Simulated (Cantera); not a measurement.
# Equilibrium for fluorocarbon and chlorocarbon gases: CCl4 + H2

A closed system holds: 1 mol CCl4, 0.29 mol H2, held at 10.0 mbar.

Equilibrium computed with Cantera from the NASA thermochemical tables; the gas is ideal and each condensed phase is pure. Candidate condensed phases: C, C6H6, C7H8, C8H18; 91 gas species. The tables' values for CCl are old estimates; treat these amounts as uncertain. The numbers say what is thermodynamically allowed, not how fast it happens.

From 1425 K to 2925 K the condensed part is C(graphite). At 3075 K nothing is condensed. The main C-bearing gas is C2Cl2 at 1425 K and C3 at 3075 K.

```tsv
T (K)	log p Cl	log p Cl2	log p HCl	log p H	log p C3	n C(graphite)
1425	-2.60	-2.28	-2.65	-10.47	<-14	1.000
1575	-2.29	-2.53	-2.73	-9.30	<-14	1.000
1725	-2.14	-2.96	-2.79	-8.23	-13.98	1.000
1875	-2.09	-3.47	-2.82	-7.22	-11.99	1.000
2025	-2.07	-3.97	-2.83	-6.32	-10.29	1.000
2175	-2.07	-4.41	-2.84	-5.53	-8.84	1.000
2325	-2.07	-4.80	-2.84	-4.84	-7.58	1.000
2475	-2.07	-5.15	-2.86	-4.24	-6.47	0.999
2625	-2.07	-5.46	-2.92	-3.75	-5.50	0.995
2775	-2.06	-5.73	-3.04	-3.39	-4.64	0.964
2925	-2.07	-5.98	-3.26	-3.16	-3.86	0.784
3075	-2.09	-6.26	-3.57	-3.05	-3.23	0
```
log p: log10 of the partial pressure in bar; n: condensed amount in mol.
